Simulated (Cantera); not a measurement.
Cantera with NASA thermochemical tables; ideal gases at 1 bar, condensed phases pure. Values are per mole of reaction as written; species without (g) are pure solids or liquids, kept so even where they would boil at 1 bar.

CsOH + 2 NH3(g) = N2O(g) + 7 H(g) + Cs

| T (K) | ΔH° (kJ) | ΔS° (J/K) | ΔG° (kJ) | log10 K | condensed phases |
|---|---|---|---|---|---|
| 425 | 2126.1 | 653.4 | 1848.4 | -227.18 | CsOH(s), Cs(l) |
| 450 | ? | ? | ? | ? | CsOH(s), Cs(l) |
| 475 | ? | ? | ? | ? | CsOH(s), Cs(l) |
| 500 | 2124.6 | 651.0 | 1799.1 | -187.95 | CsOH(s), Cs(l) |
| 525 | ? | ? | ? | ? | CsOH(s), Cs(l) |
| 550 | ? | ? | ? | ? | CsOH(s), Cs(l) |
| 575 | 2128.6 | 658.4 | 1750.0 | -158.97 | CsOH(s), Cs(l) |
| 600 | 2125.3 | 652.8 | 1733.6 | -150.92 | CsOH(l), Cs(l) |

Q: Fill in the missing entries.

A: 
- 450, ΔH° (kJ): 2127.7
- 450, ΔS° (J/K): 657.1
- 450, ΔG° (kJ): 1832.0
- 450, log10 K: -212.65
- 475, ΔH° (kJ): 2129.2
- 475, ΔS° (J/K): 660.4
- 475, ΔG° (kJ): 1815.6
- 475, log10 K: -199.65
- 525, ΔH° (kJ): 2125.9
- 525, ΔS° (J/K): 653.6
- 525, ΔG° (kJ): 1782.8
- 525, log10 K: -177.38
- 550, ΔH° (kJ): 2127.3
- 550, ΔS° (J/K): 656.1
- 550, ΔG° (kJ): 1766.4
- 550, log10 K: -167.76
